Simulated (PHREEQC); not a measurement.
PHREEQC input (ion-association model, wateq4f.dat):

```
SOLUTION 1
  temp 20
  units mmol/kgw
  pH 7 charge
  S(6) 51
  Fe(3) 34
  Cl 90
  Mn(2) 45
END
```

Output (species under 1e-12 mol/kgw left out):

```
Initial solution 1.

-----------------------------Solution composition------------------------------

	Elements           Molality       Moles

	Cl                9.000e-02   9.000e-02
	Fe(3)             3.400e-02   3.400e-02
	Mn(2)             4.500e-02   4.500e-02
	S(6)              5.100e-02   5.100e-02

----------------------------Description of solution----------------------------

                                       pH  =   2.542      Charge balance
                                       pe  =   4.000
                        Activity of water  =   0.997
                 Ionic strength (mol/kgw)  =   1.884e-01
                       Mass of water (kg)  =   1.000e+00
                 Total alkalinity (eq/kg)  =  -6.800e-02
                       Temperature (°C)  =  20.00
                  Electrical balance (eq)  =   1.418e-14
 Percent error, 100*(Cat-|An|)/(Cat+|An|)  =   0.00
                               Iterations  =  15
                                  Total H  = 1.110235e+02
                                  Total O  = 5.571576e+01

----------------------------Distribution of species----------------------------

                                               Log       Log       Log    mole V
   Species          Molality    Activity  Molality  Activity     Gamma  cm³/mol

   H+              3.583e-03   2.871e-03    -2.446    -2.542    -0.096      0.00
   OH-             3.304e-12   2.358e-12   -11.481   -11.628    -0.147     (0)
   H2O             5.551e+01   9.969e-01     1.744    -0.001     0.000     18.05
Cl            9.000e-02
   Cl-             8.389e-02   6.025e-02    -1.076    -1.220    -0.144     (0)
   MnCl+           3.689e-03   2.746e-03    -2.433    -2.561    -0.128     (0)
   FeCl+2          1.807e-03   5.543e-04    -2.743    -3.256    -0.513     (0)
   FeCl2+          2.335e-04   1.753e-04    -3.632    -3.756    -0.124     (0)
   MnCl2           6.915e-05   7.222e-05    -4.160    -4.141     0.019     (0)
   MnCl3-          1.610e-06   1.198e-06    -5.793    -5.921    -0.128     (0)
   FeCl3           1.011e-06   1.056e-06    -5.995    -5.976     0.019     (0)
Fe(3)         3.400e-02
   FeSO4+          2.164e-02   1.611e-02    -1.665    -1.793    -0.128     (0)
   Fe+3            2.632e-03   3.579e-04    -2.580    -3.446    -0.866     (0)
   Fe(SO4)2-       2.113e-03   1.587e-03    -2.675    -2.800    -0.124     (0)
   FeOH+2          1.939e-03   5.949e-04    -2.712    -3.226    -0.513     (0)
   FeCl+2          1.807e-03   5.543e-04    -2.743    -3.256    -0.513     (0)
   Fe2(OH)2+4      1.153e-03   1.175e-05    -2.938    -4.930    -1.992     (0)
   FeHSO4+2        3.919e-04   1.245e-04    -3.407    -3.905    -0.498     (0)
   Fe3(OH)4+5      2.868e-04   2.214e-07    -3.542    -6.655    -3.112     (0)
   FeCl2+          2.335e-04   1.753e-04    -3.632    -3.756    -0.124     (0)
   Fe(OH)2+        7.507e-05   5.641e-05    -4.125    -4.249    -0.124     (0)
   FeCl3           1.011e-06   1.056e-06    -5.995    -5.976     0.019     (0)
   Fe(OH)3         1.936e-09   2.022e-09    -8.713    -8.694     0.019     (0)
Mn(2)         4.500e-02
   Mn+2            3.330e-02   1.119e-02    -1.478    -1.951    -0.474     (0)
   MnSO4           7.940e-03   8.292e-03    -2.100    -2.081     0.019     (0)
   MnCl+           3.689e-03   2.746e-03    -2.433    -2.561    -0.128     (0)
   MnCl2           6.915e-05   7.222e-05    -4.160    -4.141     0.019     (0)
   MnCl3-          1.610e-06   1.198e-06    -5.793    -5.921    -0.128     (0)
   MnOH+           8.864e-11   6.597e-11   -10.052   -10.181    -0.128     (0)
S(6)          5.100e-02
   FeSO4+          2.164e-02   1.611e-02    -1.665    -1.793    -0.128     (0)
   SO4-2           1.523e-02   4.593e-03    -1.817    -2.338    -0.521     (0)
   MnSO4           7.940e-03   8.292e-03    -2.100    -2.081     0.019     (0)
   Fe(SO4)2-       2.113e-03   1.587e-03    -2.675    -2.800    -0.124     (0)
   HSO4-           1.568e-03   1.152e-03    -2.805    -2.939    -0.134     (0)
   FeHSO4+2        3.919e-04   1.245e-04    -3.407    -3.905    -0.498     (0)

------------------------------Saturation indices-------------------------------

  Phase               SI** log IAP   log K(293 K,   1 atm)

  Birnessite      -27.39     16.21   43.60  MnO2
  Fe(OH)2.7Cl.3     6.09      3.05   -3.04  Fe(OH)2.7Cl0.3
  Fe(OH)3(a)       -0.72      4.18    4.89  Fe(OH)3
  Goethite          5.00      4.18   -0.82  FeOOH
  H2(g)           -13.08    -16.21   -3.13  H2
  H2O(g)           -1.64     -0.00    1.64  H2O
  Hausmannite     -39.81     22.48   62.29  Mn3O4
  Hematite         11.98      8.36   -3.62  Fe2O3
  JarositeH         2.39     -2.31   -4.70  (H3O)Fe3(SO4)2(OH)6
  Maghemite         1.97      8.36    6.39  Fe2O3
  Manganite       -15.67      9.67   25.34  MnOOH
  MnCl2:4H2O       -6.89     -4.40    2.49  MnCl2:4H2O
  MnSO4            -7.15     -4.29    2.86  MnSO4
  Nsutite         -26.35     16.21   42.56  MnO2
  O2(g)           -58.75    -61.60   -2.85  O2
  Pyrochroite     -12.07      3.13   15.20  Mn(OH)2
  Pyrolusite      -25.98     16.21   42.19  MnO2

**For a gas, SI = log10(fugacity). Fugacity = pressure * phi / 1 atm.
  For ideal gases, phi = 1.
```

No solid was allowed to form. The solution is supersaturated, for example in Hematite (slow to form), Goethite (slow to form), so a real one may precipitate; this is no full list. Species that the database lacks are ignored. Rows of some solids may be left out of the saturation table. The pe isn't typed and stays at its default of 4, so the indices of metals, sulfur and redox gases mean little.
